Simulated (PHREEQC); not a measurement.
Solution (20 °C): 0.21 mol H3PO4, 0.00034 mol NaOH and 0.00016 mol H4SiO4 per kg of water. Closed to the air; pH follows from the charge balance.

Equilibrium calculation in PHREEQC: ion-association model, wateq4f.dat.

Question: Give the saturation index SI = log(IAP/K) of Quartz (SiO2), Chalcedony (SiO2), SiO2(a) (SiO2), before anything precipitates. Which could form?

Answer: Quartz +0.27; Chalcedony -0.18; SiO2(a) -1.03. Supersaturated: Quartz. (pH 1.45.)

H3PO4, which wateq4f.dat lacks, is added to it with the constant of phreeqc.dat.

A positive SI says that a solid can form, not how fast.
